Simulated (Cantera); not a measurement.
Cantera with NASA thermochemical tables; ideal gases at 1 bar, condensed phases pure. Values are per mole of reaction as written; species without (g) are pure solids or liquids, kept so even where they would boil at 1 bar. VN, VO: taken at fixed stoichiometry.

### Question
Between 300 and 1925 K, where is each reaction favourable under standard conditions?
- NO2(g) + 4 V2O3 = VN + 7 VO2(g)
- N2(g) + 4 V2O5 = 2 NO2(g) + 8 VO2(g)
- 10 NO(g) + 4 VN = 7 N2(g) + 2 V2O5

### Answer
- NO2(g) + 4 V2O3 = VN + 7 VO2(g): ΔG° is 2617 kJ at 300 K and 855 kJ at 1925 K; it stays positive (K < 1). ΔH° is 2703 kJ and ΔS° 960 J/K at 1925 K.
- N2(g) + 4 V2O5 = 2 NO2(g) + 8 VO2(g): ΔG° is 3843 kJ at 300 K and 1418 kJ at 1925 K; it stays positive (K < 1). ΔH° is 3802 kJ and ΔS° 1238 J/K at 1925 K.
- 10 NO(g) + 4 VN = 7 N2(g) + 2 V2O5: ΔG° is -2949 kJ at 300 K and -2094 kJ at 1925 K; it stays negative (K > 1). ΔH° is -2957 kJ and ΔS° -448 J/K at 1925 K.
